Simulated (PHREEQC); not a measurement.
Synthetic water in mg/kgw, 15 °C, pH 7.55:

```tsv
constituent	mg/kgw
Na	9700
K	50.3
Ca	543
Mg	77
Cl	9960
S(6) as SO4	8040
Alkalinity as HCO3	0.969
Sr	143
```

Valence states are taken as typed.

Equilibrium calculation in PHREEQC: Pitzer model, pitzer.dat.

Problem. The ionic strength comes out as 0.556 mol/kgw. What activity coefficients do K+, SO4-2, HCO3-, Na+, Sr+2 get?

Solution. K+ 0.63, SO4-2 0.12, HCO3- 0.67, Na+ 0.67, Sr+2 0.17. Single-ion values are on the MacInnes scale.

No solid was allowed to form. Examples of supersaturated solids here: Celestite. Others may be too.
